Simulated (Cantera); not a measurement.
Input (Python, Cantera) and output of one run.

```python
import numpy as np
import cantera as ct

gas_names = """
    F FO FO2 F2 F2O FS2F,fluorodisu H HF HOF HO2 HSO3F H2 H2F2 H2O H2O2 H2S H2SO4 H3F3 H4F4 H5F5 H6F6
    H7F7 O OH O2 O3 S SF SF2 SF3 SF4 SF5 SF6 SH SO SOF2 SO2 SO2F2 SO3 S2 S2F2,thiothiony S2O S8
""".split()
cond_names = """
    H2O(s) H2O(L) H2SO4(L) S(cr1) S(cr2) S(L)
""".split()


def load(file, names, dense=False):
    # The tables refer to 1 bar. Condensed volumes are neglected.
    table = {s.name: s for s in ct.Species.list_from_file(file)}
    out = []
    for n in names:
        d = dict(table[n].input_data)
        d["thermo"] = dict(d["thermo"], **{"reference-pressure": 1e5})
        if dense:
            d["equation-of-state"] = {"model": "constant-volume", "density": "1e6 g/cm^3"}
        out.append(ct.Species.from_dict(d))
    return out


gas = ct.Solution(thermo="ideal-gas", species=load("nasa_gas.yaml", gas_names))
cond = {s.name: ct.Solution(thermo="fixed-stoichiometry", species=[s], name=s.name)
        for s in load("nasa_condensed.yaml", cond_names, dense=True)}
atoms = {
    'SF6': {'S': 1, 'F': 6},
    'H2': {'H': 2},
    'O2': {'O': 2},
}
top_T = {}  # K; cautious upper limits of use, not melting points


def equilibrate(T, P, feed):
    n = {}
    for name, mol in feed.items():
        for a, k in atoms[name].items():
            n[a] = n.get(a, 0.0) + k * mol
    gas.TPX = T, P, n
    mass = sum(n.values()) * gas.mean_molecular_weight
    gas.equilibrate("TP")
    valid = [c for c in cond.values() if c.min_temp <= T <= top_T.get(c.name, c.max_temp)]
    mix = ct.Mixture([(gas, mass / gas.mean_molecular_weight)] + [(c, 0.0) for c in valid])
    mix.T, mix.P = T, P
    mix.equilibrate("TP", solver="vcs", rtol=1e-11, max_steps=5000)
    return mix


results = []
feed = {'SF6': 1, 'H2': 1.3, 'O2': 5}  # mol
T = 925  # K
P = 1500000  # Pa
mix = equilibrate(T, P, feed)
results.append((T, P, feed, dict(zip(mix.species_names, mix.species_moles))))
print(gas.report(threshold=1e-05))
for i in range(1, mix.n_phases):
    print(f"{mix.phase(i).name:16s} {mix.phase_moles(i):12.5e} mol")
```

Output:

```
       temperature   925 K
          pressure   1.5e+06 Pa
           density   7.573 kg/m^3
  mean mol. weight   38.829 kg/kmol
   phase of matter   gas

                          1 kg             1 kmol
                     ---------------   ---------------
          enthalpy       -4.6296e+06       -1.7976e+08  J
   internal energy       -4.8276e+06       -1.8745e+08  J
           entropy            6073.2        2.3581e+05  J/K
    Gibbs function       -1.0247e+07       -3.9789e+08  J
 heat capacity c_p            1113.4             43231  J/K
 heat capacity c_v            899.25             34916  J/K

                      mass frac. Y      mole frac. X     chem. pot. / RT
                     ---------------   ---------------   ---------------
                HF           0.16844            0.3269           -56.345
              H2F2        8.6436e-05        8.3878e-05           -112.69
                O2           0.45095           0.54722           -24.252
               SF6           0.16561          0.044029           -200.78
             SO2F2           0.21491          0.081768           -136.91
     [  +38 minor]        3.0682e-07        4.6819e-07

H2SO4(L)          0.00000e+00 mol
S(L)              0.00000e+00 mol
```

Cantera equilibrium calculation (NASA polynomials, part measured and part estimated; ideal gas, pure solids and liquids).
